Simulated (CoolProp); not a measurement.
The fluid at 274.97 K and 1.23 MPa is throttled through a valve to 0.543 MPa with no heat exchange. The same conditions are run with several fluids, on thermodynamics alone (safety and materials aside).

Computed with CoolProp (reference Helmholtz-energy equation of state of each fluid (C2F6 (R116): Lemmon 2006; hydrogen chloride: Thol 2018; CHF3 (R23): Penoncello 2003; ethane: Bücker 2006; nitrous oxide: Lemmon 2006)).

**Question.** Rank C2F6 (R116), hydrogen chloride, CHF3 (R23), ethane, nitrous oxide by temperature change (K), highest first.

**Answer.** C2F6 (R116) (-9.0), nitrous oxide (-9.8), ethane (-10.6), CHF3 (R23) (-12.4), hydrogen chloride (-13.7)

| fluid | final density (kg/m³) |
|---|---|
| C2F6 (R116) | 37.2 |
| hydrogen chloride | 9.60 |
| CHF3 (R23) | 18.7 |
| ethane | 7.91 |
| nitrous oxide | 11.3 |
